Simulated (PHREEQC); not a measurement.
H3PO4 is added in steps, without added water, to 1 kg of water holding 3.2 mmol/kgw NaHCO3 and 64 mmol/kgw NaF, at 25 °C. O2 is buffered at 0.21 atm. The system is closed to CO2. The run lets Nahcolite, Natron precipitate or redissolve, and no other solid.

Base run: PHREEQC, ion-association model, wateq4f.dat. Each further column changes one thing. The table gives pH.

| H3PO4 added (mol) | base | NaF from 0.064 to 0.0576 mol/kgw | temperature from 25 to 30 °C | NaF replaced by Cu(BF4)2 at the same molality | no solid may form |
|---|---|---|---|---|---|
| 0 | 8.06 | 8.07 | 8.01 | 2.83 | 8.06 |
| 0.034 | 3.23 | 3.16 | 3.26 | 1.99 | 3.23 |
| 0.0765 | 2.53 | 2.46 | 2.55 | 1.75 | 2.53 |
| 0.1105 | 2.24 | 2.18 | 2.26 | 1.65 | 2.24 |
| 0.153 | 2.03 | 1.98 | 2.05 | 1.56 | 2.03 |
| 0.187 | 1.91 | 1.88 | 1.93 | 1.51 | 1.91 |
| 0.2295 | 1.81 | 1.78 | 1.83 | 1.45 | 1.81 |
| 0.2635 | 1.74 | 1.71 | 1.76 | 1.42 | 1.74 |
| 0.306 | 1.68 | 1.65 | 1.70 | 1.38 | 1.68 |
| 0.34 | 1.63 | 1.61 | 1.65 | 1.35 | 1.63 |

wateq4f.dat counts part of the HF as a dimer, H2F2, which phreeqc.dat doesn't know; its constant is uncertain. H3PO4, which wateq4f.dat lacks, is added to it with the constant of phreeqc.dat. Real BF4- forms and hydrolyses slowly; the run takes it at equilibrium. The database has no phosphate complexes of Cu. Solids allowed in the column 'NaF replaced by Cu(BF4)2 at the same molality': Cu(OH)2, Malachite, Cu3(PO4)2:3H2O, Nahcolite, Natron, CuF2:2H2O.
